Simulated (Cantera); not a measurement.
A closed system holds: 1 mol CF₄, 0.012 mol F₂, held at 1775 K and 38.3 Torr.

Cantera equilibrium calculation (NASA polynomials, part measured and part estimated; ideal gas, pure solids and liquids). Candidate condensed phases: C; 13 gas species. Gases not in the tables: C₂F₆ and larger saturated fluorocarbons. Equilibrium is a limit: real reactors are often held back by kinetics, nucleation or transport.

Base state: CF₄ 0.976, F 0.0235, CF₃ 4.28e-5 (mole fractions); condensed: gas only.

Problem. What changes in the equilibrium state with this change: temperature from 1775 K to 2573.15 K?

Solution. 
```tsv
species	before	after
F	0.0235	0.602
CF₂	9.38e-6	0.281
CF₄	0.976	0.0975
CF₃	4.28e-5	0.0146
CF	<1e-9	0.00537
```

Problem. What changes in the equilibrium state with this change: temperature from 1775 K to 3173.15 K?

Solution. 
```csv
species,before,after
F,0.0235,0.789
CF,<1e-9,0.109
CF₂,9.38e-6,0.0729
CF₄,0.976,1.48e-5
C₃,<1e-9,0.0217
C,<1e-9,0.00402
C₂,<1e-9,0.00267
C₅,<1e-9,0.000474
C₄,<1e-9,9.99e-5
C₂F₂,<1e-9,5.56e-5
```
